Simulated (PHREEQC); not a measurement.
0.37 g of hydrous ferric oxide (600 m²/g; 0.2 weak and 0.005 strong sites per Fe, Dzombak-Morel constants, diffuse double layer) in 1 kg of water with 0.1 mol/kgw of an inert sodium salt, at 25 °C; the pH is set by adding NaOH or the inert anion's acid. O2 is buffered at 0.21 atm. CO2 from the air is kept out. Nothing may precipitate in this run.

Base run: PHREEQC, ion-association model, wateq4f.dat. Each further column changes one thing. The table gives surface potential ψ (mV).

```tsv
pH	base	background salt from 0.1 to 0.01 mol/kgw	oxide from 0.37 to 1.9 g/kgw	0.0023 mol/kgw MgCl2 added
3	153	203	152	151
4.33	142	___	___	140
5	126	152	126	125
5.67	105	125	105	105
7	52	___	52	___
8.33	-11	-12	-11	33
9	-42	-49	-42	33
9.67	-72	-84	-72	33
11	-120	-143	-120	31
```

Q: Fill in the missing entries.

A: 
- 4.33, background salt from 0.1 to 0.01 mol/kgw: 175
- 4.33, oxide from 0.37 to 1.9 g/kgw: 141
- 7, background salt from 0.1 to 0.01 mol/kgw: 61
- 7, 0.0023 mol/kgw MgCl2 added: 54

The oxide is taken as insoluble; below pH 4 it would dissolve. In at least one series the solution becomes supersaturated in solids that the run did not let form, among them Brucite.
